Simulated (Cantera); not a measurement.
Source: NASA polynomial tables (part measured, part estimated), evaluated in Cantera. Values are per mole of reaction as written; species without (g) are pure solids or liquids, kept so even where they would boil at 1 bar. TiC: taken at fixed stoichiometry.

2 Cl(g) + TiCl2 ⇌ TiCl4(g)

```
T (K)  ΔH° (kJ)  ΔS° (J/K)  ΔG° (kJ)  log10 K
-----  --------  ---------  --------  -------
848      -501.0      -82.7    -430.8    26.54
898         [?]        [?]       [?]      [?]
948      -503.2      -85.2    -422.4    23.27
998      -504.4      -86.4    -418.1    21.88
1048     -505.6      -87.6    -413.8    20.62
1098     -506.8      -88.7    -409.4    19.47
1148     -508.1      -89.9    -404.9    18.42
1198     -509.4      -91.0    -400.4    17.46
1248        [?]        [?]       [?]      [?]
1298        [?]        [?]       [?]      [?]
```

Q: Fill in the missing entries.

A: 
- 898, ΔH° (kJ): -502.1
- 898, ΔS° (J/K): -84.0
- 898, ΔG° (kJ): -426.7
- 898, log10 K: 24.82
- 1248, ΔH° (kJ): -510.7
- 1248, ΔS° (J/K): -92.1
- 1248, ΔG° (kJ): -395.8
- 1248, log10 K: 16.57
- 1298, ΔH° (kJ): -512.1
- 1298, ΔS° (J/K): -93.2
- 1298, ΔG° (kJ): -391.2
- 1298, log10 K: 15.74
